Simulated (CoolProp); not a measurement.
A single-stage vapour-compression cycle with the fluid: evaporating at 246.15 K (dew point), condensing at 303.15 K (bubble point), superheat 5 K, subcooling 2 K, compressor efficiency 0.75, no pressure losses. The same conditions are run with several fluids, on thermodynamics alone (safety and materials aside).

The numbers come from the reference Helmholtz-energy equation of state of each fluid (R1234yf: Lemmon 2022; C3F8 (R218): Lemmon 2006; R142b: Lemmon 2006; R22: Kamei 1995; R21: Platzer 1990; R236FA: Pan 2012) in CoolProp. The equations of Platzer and Polt are older, rougher fits.

Q: Rank R1234yf, C3F8 (R218), R142b, R22, R21, R236FA by cooling COP, highest first.

A: R21 (2.72), R142b (2.63), R22 (2.53), R236FA (2.45), R1234yf (2.38), C3F8 (R218) (1.86)

```json
[
 {"fluid": "R1234yf", "pressure ratio": "6.95", "discharge temperature (K)": "316.8", "refrigerating effect (kJ/kg)": "112", "volumetric capacity (kJ/m³)": "721"},
 {"fluid": "C3F8 (R218)", "pressure ratio": "6.41", "discharge temperature (K)": "303.2", "refrigerating effect (kJ/kg)": "45.8", "volumetric capacity (kJ/m³)": "682"},
 {"fluid": "R142b", "pressure ratio": "8.51", "discharge temperature (K)": "335.0", "refrigerating effect (kJ/kg)": "168", "volumetric capacity (kJ/m³)": "381"},
 {"fluid": "R22", "pressure ratio": "6.42", "discharge temperature (K)": "360.0", "refrigerating effect (kJ/kg)": "163", "volumetric capacity (kJ/m³)": "1320"},
 {"fluid": "R21", "pressure ratio": "10.9", "discharge temperature (K)": "378.3", "refrigerating effect (kJ/kg)": "204", "volumetric capacity (kJ/m³)": "202"},
 {"fluid": "R236FA", "pressure ratio": "10.5", "discharge temperature (K)": "313.5", "refrigerating effect (kJ/kg)": "110", "volumetric capacity (kJ/m³)": "248"}
]
```

The compression ends wet for: C3F8 (R218).
